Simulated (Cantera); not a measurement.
A freely propagating, adiabatic, planar premixed flame of C2H4 : O2 : N2 = 1 : 2.73 : 8.18 (molar parts), unburnt at 400 K and 0.622 atm; mixture-averaged transport, grid criteria slope 0.08 and curve 0.16, no radiation.

Computed with Cantera and GRI-Mech 3.0 (53 species, 325 reactions). GRI-Mech 3.0 was tuned for natural gas; its chemistry of ethylene as a main component is partial and can be far from experiment. Burning velocities carry a grid error of a few per cent, more on coarse grids.

Question: What does this change do: inlet temperature 400 to 475 K?

Answer: 
| quantity | before | after |
|---|---|---|
| laminar burning velocity | 192 cm/s | 247 cm/s |
| thermal thickness | 0.301 mm | 0.299 mm |
| peak x(HCO) | 0.000237 | 0.000251 |
| peak x(CH4) | 0.00175 | 0.00164 |
| peak x(C2H) | 1.79e-5 | 2.09e-5 |
| peak x(C2H2) | 0.00410 | 0.00433 |
